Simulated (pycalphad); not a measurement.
An equivalent pycalphad script:

```python
from pycalphad import Database, equilibrium, calculate, variables as v
import numpy as np
db = Database('COST507.tdb')
comps = ['SI', 'ZR', 'VA']
phases = ['BCC_A2', 'DIAMOND_A4', 'HCP_A3', 'LIQUID', 'OMEGA', 'SI2ZR', 'SI2ZR3', 'SI3ZR5', 'SI4ZR5', 'SIZR', 'SIZR2', 'SIZR3']
eq = equilibrium(db, comps, phases, {v.X('ZR'): 0.84, v.T: np.arange(2800, 499, -100), v.P: 101325, v.N: 1}, output=['HM', 'SM'])
```

Source of the numbers: pycalphad with the COST 507 light-alloy database (1999); pressure 1 atm. These are 1990s assessments: newer ones move some temperatures and phases. Amounts are mole fractions of atoms. Diffusion is slow at the low end, where real alloys seldom reach equilibrium.

Results at three of the temperatures:

```
T = 1700.00 K, P = 101325 Pa, N = 1 mol of atoms
G = -137324 J/mol, H = 5471 J/mol, S = 84.00 J/(mol K)  (SER reference)
chemical potentials (J/mol): Si -261974, Zr -113582
phase             fraction      x(Si)      x(Zr)
SIZR3               0.6400     0.2500     0.7500
BCC_A2              0.3600   1.52e-11     1.0000
```

```
T = 1200.00 K, P = 101325 Pa, N = 1 mol of atoms
G = -98066 J/mol, H = -10990 J/mol, S = 72.56 J/(mol K)  (SER reference)
chemical potentials (J/mol): Si -250116, Zr -69104
phase             fraction      x(Si)      x(Zr)
SIZR3               0.6400     0.2500     0.7500
BCC_A2              0.3600      1e-14     1.0000
```

```
T = 1000.00 K, P = 101325 Pa, N = 1 mol of atoms
G = -84298 J/mol, H = -18891 J/mol, S = 65.41 J/(mol K)  (SER reference)
chemical potentials (J/mol): Si -246382, Zr -53425
phase             fraction      x(Si)      x(Zr)
SIZR3               0.6400     0.2500     0.7500
HCP_A3              0.3600      1e-14     1.0000
```

Changes of the phase set, refined by bisection:

| T (K) | phases above | phases below |
|---|---|---|
| 2098.1 | liquid | liquid + SIZR2 |
| 1927.5 | liquid + SIZR2 | liquid + SIZR3 |
| 1814.2 | liquid + SIZR3 | bcc + SIZR3 |
| 1139.0 | bcc + SIZR3 | hcp + SIZR3 |

Database names, with the compositions (at.%) that they take in these runs: SIZR2: Zr 67 Si 33; SIZR3: Zr 75 Si 25. BCC_A2 is bcc; HCP_A3 is hcp.
